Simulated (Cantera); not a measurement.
Feed: 1 mol CH3OH, a varied amount of H2, 1.2 mol NH3, equilibrated at 0.430 bar.

Equilibrium computed with Cantera from the NASA thermochemical tables; the gas is ideal and each condensed phase is pure. Candidate condensed phases: C, C6H6, C7H8, C8H18, H2O; 136 gas species. Rates play no part.

Stable condensed phases, one row left out:

```
T in K \ n(H2) in mol
           1 1.7 2.4 3.1 3.8 4.5 5.2 5.9
   1375    A   A   A   A   A   A   A   A
   1300    A   A   A   A   A   A   A   A
   1225    A   A   A   A   A   A   A   A
   1150    A   A   A   A   A   A   A   A
   1075    A   A   A   A   A   A   A   A
   1000    A   A   A   A   A   A   A   A
    850    B   A   A   A   A   A   A   A
    775    A   A   A   A   A   A   A   A
    700    A   A   A   A   A   A   A   A
    625    A   A   A   A   A   A   A   A
```

A: gas only; B: C.

Give the row for 925 K.

1: C; 1.7: C; 2.4: gas only; 3.1: gas only; 3.8: gas only; 4.5: gas only; 5.2: gas only; 5.9: gas only.
